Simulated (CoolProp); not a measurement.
A single-stage vapour-compression cycle with the fluid: evaporating at 295.15 K (dew point), condensing at 359.15 K (bubble point), superheat 2 K, subcooling 0 K, compressor efficiency 0.65, no pressure losses. The same conditions are run with several fluids, on thermodynamics alone (safety and materials aside).

Values from CoolProp's reference Helmholtz-energy equation of state of each fluid (R141b: Lemmon 2006; isopentane: Lemmon 2006; R1234ze(E): Thol 2016; R113: Marx 1992; n-perfluorohexane: Gao 2022; R134a: Tillner-Roth 1994).

Q: Rank R141b, isopentane, R1234ze(E), R113, n-perfluorohexane, R134a by cooling COP, highest first.

A: R141b (2.33), R113 (2.20), isopentane (2.06), R1234ze(E) (1.61), R134a (1.58), n-perfluorohexane (1.19)

```tsv
fluid	pressure ratio	discharge temperature (K)	refrigerating effect (kJ/kg)	volumetric capacity (kJ/m³)
R141b	6.97	384.1	152	521
isopentane	6.40	359.2	195	487
R1234ze(E)	5.01	370.7	73.0	1740
R113	7.79	364.5	92.8	286
n-perfluorohexane	9.52	359.2	25.5	91.8
R134a	4.91	379.3	78.5	2290
```

The compression ends wet for: isopentane; n-perfluorohexane.
